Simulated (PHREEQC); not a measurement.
PHREEQC input (ion-association model, wateq4f.dat):

```
SOLUTION 1
  temp 20
  units mmol/kgw
  pH 7 charge
  Cl 4.96
  Rb 3.1
  Br 0.036
  K 0.036
  Sr 0.93
  B 0.098
  F 0.392
  Na 0.098
END
```

Output (species under 1e-12 mol/kgw left out):

```
Initial solution 1.

-----------------------------Solution composition------------------------------

	Elements           Molality       Moles

	B                 9.800e-05   9.800e-05
	Br                3.600e-05   3.600e-05
	Cl                4.960e-03   4.960e-03
	F                 3.920e-04   3.920e-04
	K                 3.600e-05   3.600e-05
	Na                9.800e-05   9.800e-05
	Rb                3.100e-03   3.100e-03
	Sr                9.300e-04   9.300e-04

----------------------------Description of solution----------------------------

                                       pH  =   3.700      Charge balance
                                       pe  =   4.000
                        Activity of water  =   1.000
                 Ionic strength (mol/kgw)  =   6.239e-03
                       Mass of water (kg)  =   1.000e+00
                 Total alkalinity (eq/kg)  =  -2.940e-04
                       Temperature (°C)  =  20.00
                  Electrical balance (eq)  =   6.578e-18
 Percent error, 100*(Cat-|An|)/(Cat+|An|)  =   0.00
                               Iterations  =   8
                                  Total H  = 1.110130e+02
                                  Total O  = 5.550651e+01

----------------------------Distribution of species----------------------------

                                               Log       Log       Log    mole V
   Species          Molality    Activity  Molality  Activity     Gamma  cm³/mol

   H+              2.151e-04   1.997e-04    -3.667    -3.700    -0.032      0.00
   OH-             3.699e-11   3.400e-11   -10.432   -10.469    -0.037     (0)
   H2O             5.551e+01   9.998e-01     1.744    -0.000     0.000     18.05
B             9.800e-05
   H3BO3           9.791e-05   9.805e-05    -4.009    -4.009     0.001     (0)
   BF2(OH)2-       7.190e-08   6.595e-08    -7.143    -7.181    -0.038     (0)
   BF(OH)3-        1.161e-08   1.064e-08    -7.935    -7.973    -0.038     (0)
   BF3OH-          4.969e-09   4.558e-09    -8.304    -8.341    -0.038     (0)
   BF4-            1.170e-09   1.074e-09    -8.932    -8.969    -0.038     (0)
   H2BO3-          2.808e-10   2.576e-10    -9.552    -9.589    -0.038     (0)
Br            3.600e-05
   Br-             3.600e-05   3.313e-05    -4.444    -4.480    -0.036     (0)
Cl            4.960e-03
   Cl-             4.960e-03   4.560e-03    -2.305    -2.341    -0.037     (0)
F             3.920e-04
   F-              3.129e-04   2.876e-04    -3.505    -3.541    -0.037     (0)
   HF              7.867e-05   7.878e-05    -4.104    -4.104     0.001     (0)
   HF2-            9.071e-08   8.337e-08    -7.042    -7.079    -0.037     (0)
   BF2(OH)2-       7.190e-08   6.595e-08    -7.143    -7.181    -0.038     (0)
   H2F2            1.930e-08   1.933e-08    -7.714    -7.714     0.001     (0)
   NaF             1.491e-08   1.494e-08    -7.826    -7.826     0.001     (0)
   BF(OH)3-        1.161e-08   1.064e-08    -7.935    -7.973    -0.038     (0)
   BF3OH-          4.969e-09   4.558e-09    -8.304    -8.341    -0.038     (0)
   BF4-            1.170e-09   1.074e-09    -8.932    -8.969    -0.038     (0)
K             3.600e-05
   K+              3.600e-05   3.310e-05    -4.444    -4.480    -0.037     (0)
Na            9.800e-05
   Na+             9.799e-05   9.025e-05    -4.009    -4.045    -0.036     (0)
   NaF             1.491e-08   1.494e-08    -7.826    -7.826     0.001     (0)
Rb            3.100e-03
   Rb+             3.100e-03   2.853e-03    -2.509    -2.545    -0.036     (0)
Sr            9.300e-04
   Sr+2            9.300e-04   6.739e-04    -3.032    -3.171    -0.140     (0)

------------------------------Saturation indices-------------------------------

  Phase               SI** log IAP   log K(293 K,   1 atm)

  H2(g)           -15.40    -18.53   -3.13  H2
  H2O(g)           -1.64     -0.00    1.64  H2O
  Halite           -7.96     -6.39    1.57  NaCl
  O2(g)           -54.11    -56.97   -2.85  O2

**For a gas, SI = log10(fugacity). Fugacity = pressure * phi / 1 atm.
  For ideal gases, phi = 1.
```

This is a speciation only: nothing precipitates in the calculation. Complexes and solids missing from the database can't appear. Real BF4- forms and hydrolyses slowly; the run takes it at equilibrium. Rows of some solids may be left out of the saturation table. The pe isn't typed and stays at its default of 4, so the indices of metals, sulfur and redox gases mean little.
